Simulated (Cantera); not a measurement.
Input: 1 mol acetone, 0.11 mol CO₂, 23 mol H₂, held at 2673 K and 59.0 Pa.

These are equilibrium values from Cantera (NASA tables, ideal gas, pure condensed phases), not measurements of a reactor. Candidate condensed phases: C, C₆H₆, C₇H₈, C₈H₁₈, H₂O; 110 gas species. The feed counts by its element totals alone. The numbers say what is thermodynamically allowed, not how fast it happens.

Base state: H 0.810, H₂ 0.147, CO 0.0261, C₃ 0.00895, C₂H₂ (acetylene) 0.00285, C 0.00248, C₂H 0.00158, C₂ 0.000896 (mole fractions); condensed: gas only.

Q: What changes in the equilibrium state with this change: acetone replaced by C₃H₈?

A: 
```
species            before    after
----------------  -------  -------
H                   0.810    0.824
H₂                  0.147    0.152
C₃                0.00895   0.0104
CO                 0.0261  0.00463
C₅                4.88e-5  6.25e-5
C₄H₂              2.29e-5  2.89e-5
C₄                1.02e-5  1.24e-5
C₂H₂ (acetylene)  0.00285  0.00326
C₂H               0.00158  0.00178
C(graphite), mol        0    0.690
```
